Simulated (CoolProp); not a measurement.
A single-stage vapour-compression cycle with the fluid: evaporating at 290.15 K (dew point), condensing at 330.15 K (bubble point), superheat 10 K, subcooling 8 K, compressor efficiency 0.9, no pressure losses. The same conditions are run with several fluids, on thermodynamics alone (safety and materials aside).

The numbers come from the reference Helmholtz-energy equation of state of each fluid (R365MFC: Lemmon 2016; isopentane: Lemmon 2006; R404A: Lemmon 2003; R227EA: Lemmon 2016; R407C: Lemmon 2003; dimethyl ether: Wu 2011) in CoolProp. Blends and air are pseudo-pure fits.

| fluid | cooling COP | pressure ratio | discharge temperature (K) | refrigerating effect (kJ/kg) | volumetric capacity (kJ/m³) |
|---|---|---|---|---|---|
| R365MFC | 5.90 | 4.40 | ___ | 164 | 404 |
| isopentane | 5.92 | 3.66 | ___ | 294 | 600 |
| R404A | 4.87 | 2.71 | 346.1 | 110 | ___ |
| R227EA | 5.36 | 3.09 | 331.4 | 85.9 | ___ |
| R407C | 4.61 | ___ | 358.0 | 152 | 4910 |
| dimethyl ether | 5.74 | 2.90 | ___ | ___ | 3290 |

Q: Complete the blanks.

A: 
- R365MFC, discharge temperature (K): 330.9
- isopentane, discharge temperature (K): 332.8
- R404A, volumetric capacity (kJ/m³): 5250
- R227EA, volumetric capacity (kJ/m³): 2300
- R407C, pressure ratio: 3.23
- dimethyl ether, discharge temperature (K): 351.4
- dimethyl ether, refrigerating effect (kJ/kg): 349
